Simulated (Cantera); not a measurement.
# Equilibrium for silicon etching in halogen gases: Si + HBr

A closed system holds: 1 mol Si, a varied amount of HBr, held at 1175 K and 15.0 Torr.

These are equilibrium values from Cantera (NASA tables, ideal gas, pure condensed phases), not measurements of a reactor. Candidate condensed phases: Br2, Si; 19 gas species. The tables' values for SiBr3 are old estimates; treat these amounts as uncertain. The numbers say what is thermodynamically allowed, not how fast it happens.

| n(HBr) (mol) | x HBr | x H2 | x SiBr4 | x SiBr2 | x SiBr3 | x SiHBr3 | x Br | n Si(s) |
|---|---|---|---|---|---|---|---|---|
| 2.8 | 0.165 | 0.524 | 0.205 | 0.0819 | 0.0147 | 0.00920 | 9.51e-5 | 0.287 |
| 3.8 | 0.165 | 0.524 | 0.205 | 0.0819 | 0.0147 | 0.00920 | 9.51e-5 | 0.0322 |
| 5.1 | 0.313 | 0.449 | 0.207 | 0.0197 | 0.00723 | 0.00420 | 0.000195 | 0 |
| 6.7 | 0.485 | 0.340 | 0.164 | 0.00494 | 0.00322 | 0.00163 | 0.000347 | 0 |
| 9 | 0.628 | 0.247 | 0.121 | 0.00157 | 0.00156 | 0.000670 | 0.000528 | 0 |
| 12 | 0.728 | 0.181 | 0.0890 | 0.000629 | 0.000846 | 0.000312 | 0.000715 | 0 |
| 16 | 0.799 | 0.133 | 0.0657 | 0.000283 | 0.000488 | 0.000154 | 0.000914 | 0 |
| 22 | 0.856 | 0.0954 | 0.0471 | 0.000127 | 0.000277 | 7.41e-5 | 0.00116 | 0 |
| 29 | 0.891 | 0.0719 | 0.0354 | 6.65e-5 | 0.000174 | 4.03e-5 | 0.00139 | 0 |
x: gas mole fraction; n: condensed amount in mol.

From 2.8 mol HBr to 3.8 mol HBr the condensed part is Si(s). From 5.1 mol HBr to 29 mol HBr nothing is condensed. The main Si-bearing gas is SiBr4 throughout.
